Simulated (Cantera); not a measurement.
**Reactions in the system C-H-Ni-S**

Standard-state values (1 bar) from the NASA 1993 polynomials, evaluated with Cantera. Values are per mole of reaction as written; species without (g) are pure solids or liquids, kept so even where they would boil at 1 bar.

CH₄(g) + 12 NiS → CS₂(g) + 4 Ni₃S₂ + 2 H₂S(g)

```tsv
T (K)	ΔH° (kJ)	ΔS° (J/K)	ΔG° (kJ)	log10 K	condensed phases
300	339.6	362.7	230.8	-40.19	NiS(s), Ni₃S₂(s)
1000	498.3	520.6	-22.3	1.16	NiS(s), Ni₃S₂(s)
1200	587.1	604.1	-137.8	6.00	NiS(s), Ni₃S₂(l)
1400	214.2	306.0	-214.2	7.99	NiS(l), Ni₃S₂(l)
1600	198.2	295.4	-274.4	8.96	NiS(l), Ni₃S₂(l)
1800	182.1	285.9	-332.5	9.65	NiS(l), Ni₃S₂(l)
2000	165.7	277.2	-388.8	10.15	NiS(l), Ni₃S₂(l)
2200	149.1	269.3	-443.4	10.53	NiS(l), Ni₃S₂(l)
2400	132.3	262.0	-496.5	10.81	NiS(l), Ni₃S₂(l)
2600	115.3	255.2	-548.3	11.01	NiS(l), Ni₃S₂(l)
```
